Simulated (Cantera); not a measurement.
Cantera run:

```python
import numpy as np
import cantera as ct

gas_names = """
    C CN CO CO2 C2 CCN CNC C2N2 C2O C3 C3O2 C4 C4N2 C5 N NCO NO NO2 NO3 N2 N2O O O2 O3 Si SiC SiC2 SiN
    SiO SiO2 Si2 Si2C Si2N Si3
""".split()
cond_names = """
    C(gr) Si(cr) Si(L) SiC(b) SiO2(Lqz) SiO2(hqz) SiO2(L) Si2N2O(s) Si3N4(a)
""".split()


def load(file, names, dense=False):
    # The tables refer to 1 bar. Condensed volumes are neglected.
    table = {s.name: s for s in ct.Species.list_from_file(file)}
    out = []
    for n in names:
        d = dict(table[n].input_data)
        d["thermo"] = dict(d["thermo"], **{"reference-pressure": 1e5})
        if dense:
            d["equation-of-state"] = {"model": "constant-volume", "density": "1e6 g/cm^3"}
        out.append(ct.Species.from_dict(d))
    return out


gas = ct.Solution(thermo="ideal-gas", species=load("nasa_gas.yaml", gas_names))
cond = {s.name: ct.Solution(thermo="fixed-stoichiometry", species=[s], name=s.name)
        for s in load("nasa_condensed.yaml", cond_names, dense=True)}
atoms = {
    'SiC': {'Si': 1, 'C': 1},
    'CO2': {'C': 1, 'O': 2},
    'N2': {'N': 2},
}
top_T = {'C(gr)': 4500, 'SiC(b)': 3050, 'Si2N2O(s)': 2100, 'Si3N4(a)': 2400}  # K; cautious upper limits of use, not melting points


def equilibrate(T, P, feed):
    n = {}
    for name, mol in feed.items():
        for a, k in atoms[name].items():
            n[a] = n.get(a, 0.0) + k * mol
    gas.TPX = T, P, n
    mass = sum(n.values()) * gas.mean_molecular_weight
    gas.equilibrate("TP")
    valid = [c for c in cond.values() if c.min_temp <= T <= top_T.get(c.name, c.max_temp)]
    mix = ct.Mixture([(gas, mass / gas.mean_molecular_weight)] + [(c, 0.0) for c in valid])
    mix.T, mix.P = T, P
    mix.equilibrate("TP", solver="vcs", rtol=1e-11, max_steps=5000)
    return mix


results = []
feed = {'SiC': 1, 'CO2': 0.29, 'N2': 9.3}  # mol
T = 1375  # K
for P in [0.1, 1.5, 22, 320, 4600, 68000, 1000000]:
    mix = equilibrate(T, P, feed)
    results.append((T, P, feed, dict(zip(mix.species_names, mix.species_moles))))

top = {s: max(r[3][s] / sum(r[3][g] for g in gas_names) for r in results) for s in gas_names}
cols = sorted((s for s in top if top[s] > 1e-06), key=lambda s: -top[s])[:5]
seen = [c for c in cond_names if any(r[3].get(c, 0) > 1e-12 for r in results)]
print("log10 of partial pressures in bar; condensed amounts in mol")
print(f"{'P/Pa':>10s}" + "".join(f"{s[:9]:>10s}" for s in cols + seen))
for T, P, feed, n in results:
    ng = sum(n[g] for g in gas_names)
    print(f"{P:10.4g}" + "".join(f"{np.log10(max(n[s] / ng * P / 1e5, 1e-99)):10.3f}" for s in cols)
          + "".join(f"{n.get(c, 0):10.4g}" for c in seen))
```

It prints:

```
log10 of partial pressures in bar; condensed amounts in mol
      P/Pa        N2        CO       SiO        Si       CO2     C(gr)    SiC(b) Si2N2O(s)
       0.1    -6.026    -7.356    -7.834   -10.516   -16.126         0    0.8548         0
       1.5    -4.848    -6.157    -6.891   -10.644   -13.855         0    0.8346    0.0407
        22    -3.680    -4.960    -7.271   -11.433   -12.251         0    0.8075   0.09509
       320    -2.499    -4.540    -7.813   -12.072   -11.733      1.21         0       0.5
      4600    -1.341    -3.383    -7.813   -13.230    -9.418      1.21         0       0.5
   6.8e+04    -0.171    -2.213    -7.813   -14.399    -7.078      1.21         0       0.5
     1e+06     0.996    -1.045    -7.813   -15.567    -4.744      1.21         0       0.5
```

Cantera equilibrium calculation (NASA polynomials, part measured and part estimated; ideal gas, pure solids and liquids). N2 is the only nitrogen source here; it is nearly inert below about 1500 K, so the nitride shown seldom forms there in practice. Mutual solubility and eutectic melting of coexisting phases are not modelled.
